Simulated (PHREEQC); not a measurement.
Predominance of Mn at 25 °C: total Mn 7e-06 mol/kgw, in an inert sodium salt; pH is set by adding NaOH or an inert acid, and the ionic strength runs from 0.010 to 0.54 mol/kgw over the map. No CO2 enters from the air. The second axis is log10 of total C(4) in mol/kgw; Mn is present as Mn(2), closed to oxygen. Solids allowed: Rhodochrosite, Pyrochroite. Others were left out.  Each point names the form that holds most of the Mn.

Model: ion-association model, wateq4f.dat, run in PHREEQC.

Task: Which form predominates at each of these points? (1) pH 5.69, log total C(4) -4.33; (2) pH 11.31, log total C(4) -5.58; (3) pH 9.62, log total C(4) -2.25; (4) pH 7.38, log total C(4) -3.5; (5) pH 10.19, log total C(4) -3.08; (6) pH 12.44, log total C(4) -2.67.

Result: (1) Mn+2; (2) Pyrochroite (solid); (3) Rhodochrosite (solid); (4) Mn+2; (5) Rhodochrosite (solid); (6) Pyrochroite (solid).

Phases and species missing from the database can't appear, and slow reactions may keep a real system off this map.
